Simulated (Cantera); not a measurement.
An isothermal, constant-pressure homogeneous reactor starts with C₂H₆ : O₂ : N₂ = 0.027 : 0.021 : 0.17 (molar parts), at 1125 K and 100000 Pa.

Cantera simulation using GRI-Mech 3.0 (53 species, 325 reactions); the numbers are that mechanism's predictions, not measurements. The temperature is held fixed by assumption; the heat of reaction is taken as removed at once.

x: mole fraction; the columns are a selection and need not sum to one.

| t (s) | x C₂H₆ | x O₂ | x CO | x CH₃ | x H₂ |
|---|---|---|---|---|---|
| 1.00e-6 | 0.124 | 0.0963 | <1e-12 | ___ | 1.46e-11 |
| 3.51e-6 | 0.124 | 0.0963 | <1e-12 | ___ | 1.52e-10 |
| 1.23e-5 | 0.124 | 0.0963 | <1e-12 | ___ | 3.48e-9 |
| 4.33e-5 | 0.124 | 0.0963 | <1e-12 | ___ | 6.63e-8 |
| 0.000152 | 0.124 | 0.0963 | 3.76e-11 | ___ | 7.23e-7 |
| 0.000534 | 0.124 | 0.0963 | 2.48e-9 | ___ | 5.20e-6 |
| 0.00187 | 0.124 | 0.0963 | 1.47e-7 | ___ | 3.36e-5 |
| 0.00658 | 0.123 | 0.0958 | 6.39e-6 | ___ | 0.000281 |
| 0.0231 | 0.103 | 0.0868 | 0.000426 | ___ | 0.00450 |
| 0.0811 | 0.00538 | 5.96e-5 | 0.0598 | ___ | 0.0563 |
| 0.285 | 0.00262 | 6.03e-7 | 0.0617 | ___ | 0.0590 |
| 1.00 | 0.00146 | 2.88e-11 | 0.0621 | ___ | 0.0624 |

Fill in the missing entries.


- 1.00e-6, x CH₃: 2.63e-8
- 3.51e-6, x CH₃: 9.05e-8
- 1.23e-5, x CH₃: 2.97e-7
- 4.33e-5, x CH₃: 8.29e-7
- 0.000152, x CH₃: 1.47e-6
- 0.000534, x CH₃: 1.30e-6
- 0.00187, x CH₃: 9.20e-7
- 0.00658, x CH₃: 5.98e-7
- 0.0231, x CH₃: 5.06e-7
- 0.0811, x CH₃: 2.92e-6
- 0.285, x CH₃: 1.15e-6
- 1.00, x CH₃: 7.14e-7
